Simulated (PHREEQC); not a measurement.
Part of a PHREEQC output (ion-association model, phreeqc.dat) (species under 1e-09 mol/kgw left out):

```
Initial solution 1.

-----------------------------Solution composition------------------------------

	Elements           Molality       Moles

	F                 1.960e-01   1.960e-01
	N(-3)             9.000e-02   9.000e-02
	S(6)              2.700e-03   2.700e-03
	Si                8.100e-06   8.100e-06

----------------------------Description of solution----------------------------

                                       pH  =   2.881      Charge balance
                                       pe  =   4.000
    Specific Conductance (µS/cm,  20°C)  = 8210
                        Density (g/cm³)  =   1.00077
                               Volume (L)  =   1.00494
                        Activity of water  =   0.995
                 Ionic strength (mol/kgw)  =   9.265e-02
                       Mass of water (kg)  =   1.000e+00
                 Total alkalinity (eq/kg)  =  -1.114e-01
                       Temperature (°C)  =  20.00
                  Electrical balance (eq)  =  -1.951e-14
 Percent error, 100*(Cat-|An|)/(Cat+|An|)  =  -0.00
                               Iterations  =  21
                                  Total H  = 1.114838e+02
                                  Total O  = 5.551702e+01

----------------------------Distribution of species----------------------------

                                               Log       Log       Log    mole V
   Species          Molality    Activity  Molality  Activity     Gamma  cm³/mol

   H+              1.587e-03   1.316e-03    -2.799    -2.881    -0.081      0.00
   H2O             5.551e+01   9.954e-01     1.744    -0.002     0.000     18.05
F             1.960e-01
   HF              8.852e-02   9.042e-02    -1.053    -1.044     0.009     12.26
   F-              6.511e-02   5.007e-02    -1.186    -1.300    -0.114     -1.14
   HF2-            2.116e-02   1.666e-02    -1.674    -1.778    -0.104     22.05
   SiF6-2          8.100e-06   3.145e-06    -5.092    -5.502    -0.411     43.21
N(-3)         9.000e-02
   NH4+            8.923e-02   6.719e-02    -1.050    -1.173    -0.123     17.99
   NH4SO4-         7.725e-04   6.080e-04    -3.112    -3.216    -0.104     36.53
   NH3             1.987e-08   2.030e-08    -7.702    -7.692     0.009     24.19
S(6)          2.700e-03
   SO4-2           1.825e-03   7.025e-04    -2.739    -3.153    -0.415     14.78
   NH4SO4-         7.725e-04   6.080e-04    -3.112    -3.216    -0.104     36.53
   HSO4-           1.027e-04   8.081e-05    -3.989    -4.093    -0.104     40.15
Si            8.100e-06
   SiF6-2          8.100e-06   3.145e-06    -5.092    -5.502    -0.411     43.21

------------------------------Saturation indices-------------------------------

  Phase               SI** log IAP   log K(293 K,   1 atm)

  Chalcedony      -12.95    -16.56   -3.61  SiO2
  H2(g)           -13.80    -16.89   -3.09  H2
  H2O(g)           -1.64     -0.00    1.63  H2O
  NH3(g)           -9.59     -7.69    1.90  NH3
  O2(g)           -57.39    -60.25   -2.85  O2
  Quartz          -12.51    -16.56   -4.06  SiO2
  SiO2(a)         -13.81    -16.56   -2.75  SiO2

**For a gas, SI = log10(fugacity). Fugacity = pressure * phi / 1 atm.
  For ideal gases, phi = 1.
```

What share of the S does its main species hold, and what mean charge does dissolved S carry?

SO4-2 holds 68 % of the S; over all its species the charge per S is -1.68.

Precipitation was switched off in this run. SiF6-2 is the database's only silicon fluoride. Rows of some solids may be left out of the saturation table. The pe isn't typed and stays at its default of 4, so the indices of metals, sulfur and redox gases mean little. The printed conductance leaves out ions that have no diffusion coefficient in the database.
